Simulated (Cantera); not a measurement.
What does this Cantera script print?

```python
import numpy as np
import cantera as ct

gas = ct.Solution("gri30.yaml")
gas.TPX = 550, 940000, {'C2H4': 1, 'O2': 2.31, 'N2': 8.68}
inlet = ct.Reservoir(gas, clone=True)
gas.equilibrate("HP")  # start burning
reactor = ct.IdealGasConstPressureReactor(gas, energy="on", clone=False)
exhaust = ct.Reservoir(gas, clone=True)
tau = [0.027, 0.014, 0.0073, 0.0037, 0.0019, 0.00099, 0.00051, 0.00026, 0.00014, 7e-05, 3.6e-05, 1.9e-05, 9.6e-06][0]
for a, b in ((inlet, reactor), (reactor, exhaust)):
    ct.MassFlowController(a, b, mdot=lambda t: reactor.mass / tau)
net = ct.ReactorNet([reactor])
show = ['C2H4', 'O2', 'CO2', 'NO', 'C2H6']

rows = []
print(f"{'tau/s':>10s}{'T/K':>9s}" + "".join(f"{s:>11s}" for s in show))
for tau in [0.027, 0.014, 0.0073, 0.0037, 0.0019, 0.00099, 0.00051, 0.00026, 0.00014, 7e-05, 3.6e-05, 1.9e-05, 9.6e-06]:
    net.initial_time = 0.0
    net.advance(30 * tau)
    before = gas.X
    net.advance(40 * tau)
    drift = np.max(np.abs(gas.X - before) / (gas.X + 1e-9))
    rows.append([gas.T, *gas[show].X, drift])
    print(f"{tau:10.3e}{gas.T:9.1f}" + "".join(f"{x:11.3e}" for x in gas[show].X))
```

Output:

```
     tau/s      T/K       C2H4         O2        CO2         NO       C2H6
 2.700e-02   2497.5  7.049e-07  1.476e-04  7.264e-02  5.301e-04  5.910e-12
 1.400e-02   2495.7  1.299e-06  1.812e-04  7.257e-02  5.570e-04  1.348e-11
 7.300e-03   2492.7  2.323e-06  2.387e-04  7.247e-02  5.909e-04  3.031e-11
 3.700e-03   2487.9  4.132e-06  3.397e-04  7.230e-02  6.300e-04  6.735e-11
 1.900e-03   2480.9  7.053e-06  5.006e-04  7.203e-02  6.665e-04  1.376e-10
 9.900e-04   2471.3  1.163e-05  7.468e-04  7.165e-02  6.951e-04  2.603e-10
 5.100e-04   2457.8  1.909e-05  1.129e-03  7.106e-02  7.117e-04  4.782e-10
 2.600e-04   2439.6  3.144e-05  1.711e-03  7.021e-02  7.100e-04  8.772e-10
 1.400e-04   2418.0  5.001e-05  2.490e-03  6.910e-02  6.867e-04  1.563e-09
 7.000e-05   2387.1  8.563e-05  3.757e-03  6.737e-02  6.314e-04  3.172e-09
 3.600e-05   2349.5  1.483e-04  5.559e-03  6.499e-02  5.480e-04  6.959e-09
 1.900e-05   2303.8  2.651e-04  8.210e-03  6.162e-02  4.419e-04  1.738e-08
 9.600e-06   2236.5  5.486e-04  1.310e-02  5.569e-02  3.021e-04  6.305e-08
```

Model: GRI-Mech 3.0 (53 species, 325 reactions), integrated in Cantera. GRI-Mech 3.0 was tuned for natural gas; its chemistry of ethylene as a main component is partial and can be far from experiment.
